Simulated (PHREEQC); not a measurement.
Part of a PHREEQC output (ion-association model, phreeqc.dat) (species under 1e-09 mol/kgw left out):

```
Initial solution 1.

-----------------------------Solution composition------------------------------

	Elements           Molality       Moles

	Mn(2)             5.100e-05   5.100e-05
	N(5)              6.400e-01   6.400e-01
	S(6)              3.951e-03   3.951e-03
	Zn                3.900e-03   3.900e-03

----------------------------Description of solution----------------------------

                                       pH  =   0.318      Charge balance
                                       pe  =   4.000
    Specific Conductance (µS/cm,  25°C)  = 183631
                        Density (g/cm³)  =   1.01816
                               Volume (L)  =   1.02240
                        Activity of water  =   0.978
                 Ionic strength (mol/kgw)  =   6.485e-01
                       Mass of water (kg)  =   1.000e+00
                 Total alkalinity (eq/kg)  =  -6.400e-01
                       Temperature (°C)  =  25.00
                  Electrical balance (eq)  =   4.059e-09
 Percent error, 100*(Cat-|An|)/(Cat+|An|)  =   0.00
                               Iterations  =  10
                                  Total H  = 1.116524e+02
                                  Total O  = 5.744202e+01

----------------------------Distribution of species----------------------------

                                               Log       Log       Log    mole V
   Species          Molality    Activity  Molality  Activity     Gamma  cm³/mol

   H+              6.364e-01   4.811e-01    -0.196    -0.318    -0.121      0.00
   H2O             5.551e+01   9.782e-01     1.744    -0.010     0.000     18.07
Mn(2)         5.100e-05
   Mn+2            4.572e-05   1.060e-05    -4.340    -4.975    -0.635    -16.40
   Mn(NO3)2        5.184e-06   6.018e-06    -5.285    -5.221     0.065     41.04
   MnSO4           9.372e-08   1.088e-07    -7.028    -6.963     0.065     22.54
N(5)          6.400e-01
   NO3-            6.400e-01   3.777e-01    -0.194    -0.423    -0.229     30.28
   Mn(NO3)2        5.184e-06   6.018e-06    -5.285    -5.221     0.065     41.04
S(6)          3.951e-03
   HSO4-           3.629e-03   2.701e-03    -2.440    -2.568    -0.128     40.95
   SO4-2           3.125e-04   5.775e-05    -3.505    -4.238    -0.733     17.43
   ZnSO4           8.901e-06   1.033e-05    -5.051    -4.986     0.065     21.71
   MnSO4           9.372e-08   1.088e-07    -7.028    -6.963     0.065     22.54
   Zn(SO4)2-2      1.581e-08   4.851e-09    -7.801    -8.314    -0.513     -5.40
Zn            3.900e-03
   Zn+2            3.891e-03   7.634e-04    -2.410    -3.117    -0.707    -24.11
   ZnSO4           8.901e-06   1.033e-05    -5.051    -4.986     0.065     21.71
   Zn(SO4)2-2      1.581e-08   4.851e-09    -7.801    -8.314    -0.513     -5.40

------------------------------Saturation indices-------------------------------

  Phase               SI** log IAP   log K(298 K,   1 atm)

  H2(g)            -8.68    -11.79   -3.10  H2
  H2O(g)           -1.51     -0.01    1.50  H2O
  Hausmannite     -65.45     -4.42   61.03  Mn3O4
  Manganite       -25.38     -0.04   25.34  MnOOH
  O2(g)           -65.94    -68.83   -2.89  O2
  Pyrochroite     -19.56     -4.36   15.20  Mn(OH)2
  Pyrolusite      -37.11      4.27   41.38  MnO2:H2O
  Zn(OH)2(e)      -14.00     -2.50   11.50  Zn(OH)2

**For a gas, SI = log10(fugacity). Fugacity = pressure * phi / 1 atm.
  For ideal gases, phi = 1.
```

Question: What share of the S does its main species hold, and what mean charge does dissolved S carry?

Answer: HSO4- holds 92 % of the S; over all its species the charge per S is -1.08.

Precipitation was switched off in this run. Rows of some solids may be left out of the saturation table. The pe isn't typed and stays at its default of 4, so the indices of metals, sulfur and redox gases mean little.
